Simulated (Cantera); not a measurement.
An adiabatic, constant-pressure homogeneous reactor starts with 5.00 % C2H4, 20.0 % O2, 75.0 % N2, equivalence ratio 0.75, at 1623 K and 84000 Pa.

Detailed kinetics in Cantera: GRI-Mech 3.0 (53 species, 325 reactions). GRI-Mech 3.0 was tuned for natural gas; its chemistry of ethylene as a main component is partial and can be far from experiment.

One state of this run: T (K) = 2481; x C2H4 = <1e-12; x O2 = 0.0621; x CH3 = <1e-12; x CH2O = 7.78e-11; x H = 0.0161; x CH2CO = <1e-12. x: mole fraction; the columns are a selection and need not sum to one.

Problem. Which value of t (s) does it belong to?
(A) 8.00e-6
(B) 9.43e-5
(C) 0.352
(D) 0.00253

Solution. B, 9.43e-5
